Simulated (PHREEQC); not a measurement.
Part of a PHREEQC output (ion-association model, wateq4f.dat) (species under 1e-09 mol/kgw left out):

```
Initial solution 1.

-----------------------------Solution composition------------------------------

	Elements           Molality       Moles

	Cl                6.800e-02   6.800e-02
	K                 6.800e-02   6.800e-02
	Na                2.697e-02   2.697e-02
	P                 1.397e-02   1.397e-02

----------------------------Description of solution----------------------------

                                       pH  =   7.992      Charge balance
                                       pe  =   4.000
                        Activity of water  =   0.997
                 Ionic strength (mol/kgw)  =   1.063e-01
                       Mass of water (kg)  =   1.000e+00
                 Total alkalinity (eq/kg)  =   1.300e-02
                       Temperature (°C)  =  20.00
                  Electrical balance (eq)  =   2.735e-17
 Percent error, 100*(Cat-|An|)/(Cat+|An|)  =   0.00
                               Iterations  =   8
                                  Total H  = 1.110274e+02
                                  Total O  = 5.556210e+01

----------------------------Distribution of species----------------------------

                                               Log       Log       Log    mole V
   Species          Molality    Activity  Molality  Activity     Gamma  cm³/mol

   OH-             8.759e-07   6.644e-07    -6.058    -6.178    -0.120     (0)
   H+              1.236e-08   1.019e-08    -7.908    -7.992    -0.084      0.00
   H2O             5.551e+01   9.970e-01     1.744    -0.001     0.000     18.05
Cl            6.800e-02
   Cl-             6.800e-02   5.177e-02    -1.167    -1.286    -0.118     (0)
K             6.800e-02
   K+              6.742e-02   5.133e-02    -1.171    -1.290    -0.118     (0)
   KHPO4-          5.765e-04   4.531e-04    -3.239    -3.344    -0.105     (0)
Na            2.697e-02
   Na+             2.674e-02   2.087e-02    -1.573    -1.680    -0.108     (0)
   NaHPO4-         2.344e-04   1.842e-04    -3.630    -3.735    -0.105     (0)
P             1.397e-02
   HPO4-2          1.218e-02   4.527e-03    -1.914    -2.344    -0.430     (0)
   H2PO4-          9.725e-04   7.644e-04    -3.012    -3.117    -0.105     (0)
   KHPO4-          5.765e-04   4.531e-04    -3.239    -3.344    -0.105     (0)
   NaHPO4-         2.344e-04   1.842e-04    -3.630    -3.735    -0.105     (0)
   PO4-3           1.679e-06   1.810e-07    -5.775    -6.742    -0.967     (0)
   H3PO4           1.053e-09   1.079e-09    -8.978    -8.967     0.011     (0)

------------------------------Saturation indices-------------------------------

  Phase               SI** log IAP   log K(293 K,   1 atm)

  H2(g)           -23.98    -27.11   -3.13  H2
  H2O(g)           -1.64     -0.00    1.64  H2O
  Halite           -4.54     -2.97    1.57  NaCl
  O2(g)           -36.95    -39.80   -2.85  O2

**For a gas, SI = log10(fugacity). Fugacity = pressure * phi / 1 atm.
  For ideal gases, phi = 1.
```

Problem. What share of the P does its main species hold, and what mean charge does dissolved P carry?

Solution. HPO4-2 holds 87 % of the P; over all its species the charge per P is -1.87.

This is a speciation only: nothing precipitates in the calculation. Species that the database lacks are ignored. H3PO4, which wateq4f.dat lacks, is added to it with the constant of phreeqc.dat. Rows of some solids may be left out of the saturation table. The pe isn't typed and stays at its default of 4, so the indices of metals, sulfur and redox gases mean little.
